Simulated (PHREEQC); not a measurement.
PHREEQC input (ion-association model, phreeqc.dat):

```
SOLUTION 1
  temp 25
  units mol/kgw
  pH 7 charge
  P 0.12
  Na 0.20744
  C(4) 0.00022
  Cl 0.087
END
```

Output (species under 1e-08 mol/kgw left out):

```
Initial solution 1.

-----------------------------Solution composition------------------------------

	Elements           Molality       Moles

	C(4)              2.200e-04   2.200e-04
	Cl                8.700e-02   8.700e-02
	Na                2.074e-01   2.074e-01
	P                 1.200e-01   1.200e-01

----------------------------Description of solution----------------------------

                                       pH  =   4.580      Charge balance
                                       pe  =   4.000
    Specific Conductance (µS/cm,  25°C)  = 16368
                        Density (g/cm³)  =   1.01097
                               Volume (L)  =   1.00844
                        Activity of water  =   0.993
                 Ionic strength (mol/kgw)  =   2.081e-01
                       Mass of water (kg)  =   1.000e+00
                 Total alkalinity (eq/kg)  =   4.400e-04
                       Total CO2 (mol/kg)  =   2.200e-04
                       Temperature (°C)  =  25.00
                  Electrical balance (eq)  =   4.142e-14
 Percent error, 100*(Cat-|An|)/(Cat+|An|)  =   0.00
                               Iterations  =  10
                                  Total H  = 1.112520e+02
                                  Total O  = 5.598666e+01

----------------------------Distribution of species----------------------------

                                               Log       Log       Log    mole V
   Species          Molality    Activity  Molality  Activity     Gamma  cm³/mol

   H+              3.307e-05   2.633e-05    -4.481    -4.580    -0.099      0.00
   H2O             5.551e+01   9.930e-01     1.744    -0.003     0.000     18.07
C(4)          2.200e-04
   CO2             2.146e-04   2.251e-04    -3.668    -3.648     0.021     34.43
   HCO3-           5.078e-06   3.777e-06    -5.294    -5.423    -0.129     25.56
   NaHCO3          3.131e-07   3.285e-07    -6.504    -6.483     0.021      1.80
Cl            8.700e-02
   Cl-             8.700e-02   6.200e-02    -1.060    -1.208    -0.147     18.47
Na            2.074e-01
   Na+             2.074e-01   1.547e-01    -0.683    -0.811    -0.127     -0.92
   NaHPO4-         8.455e-05   6.288e-05    -4.073    -4.202    -0.129     48.41
   NaHCO3          3.131e-07   3.285e-07    -6.504    -6.483     0.021      1.80
P             1.200e-01
   H2PO4-          1.189e-01   8.841e-02    -0.925    -1.053    -0.129     33.84
   HPO4-2          7.098e-04   2.085e-04    -3.149    -3.681    -0.532      8.31
   H3PO4           3.267e-04   3.427e-04    -3.486    -3.465     0.021     47.41
   NaHPO4-         8.455e-05   6.288e-05    -4.073    -4.202    -0.129     48.41

------------------------------Saturation indices-------------------------------

  Phase               SI** log IAP   log K(298 K,   1 atm)

  CO2(g)           -2.18     -3.65   -1.47  CO2
  H2(g)           -17.21    -20.31   -3.10  H2
  H2O(g)           -1.51     -0.00    1.50  H2O
  Halite           -3.59     -2.02    1.57  NaCl
  O2(g)           -48.88    -51.77   -2.89  O2

**For a gas, SI = log10(fugacity). Fugacity = pressure * phi / 1 atm.
  For ideal gases, phi = 1.
```

This is a speciation only: nothing precipitates in the calculation. Rows of some solids may be left out of the saturation table. The pe isn't typed and stays at its default of 4, so the indices of metals, sulfur and redox gases mean little.
